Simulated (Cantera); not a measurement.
Input: 1 mol Si, 0.29 mol CO, 1.4 mol H2, equilibrated at 1075 °C and 0.350 bar.

Method: chemical equilibrium by Gibbs-energy minimisation in Cantera with the NASA 1993 tables (ideal gas, pure condensed phases). Candidate condensed phases: C, C6H6, C7H8, C8H18, H2O, Si, SiC, SiO2; 123 gas species. Mutual solubility and eutectic melting of coexisting phases are not modelled. The tables hold silica as quartz up to 1696 K and as liquid above; real silica turns to tridymite and cristobalite and melts near 1996 K. Rates play no part.

Base state: H2 1.000, SiO 6.74e-5 (mole fractions); condensed: Si(s) + SiC(s) + SiO2(β-quartz).

### Question
What changes in the equilibrium state with this change: 0.78 mol NH3 added?

### Answer
```
species               before     after
-------------------  -------  --------
H2                     1.000     0.995
N2                         0   0.00466
CH4                  7.69e-6  0.000744
SiO                  6.74e-5   4.05e-9
Si(s), mol             0.565         0
SiC(s), mol            0.290     0.288
SiO2(β-quartz), mol    0.145         0
Si2N2O(s), mol             0     0.290
Si3N4(s), mol              0    0.0440
```
Further candidate phases: Si2N2O, Si3N4.
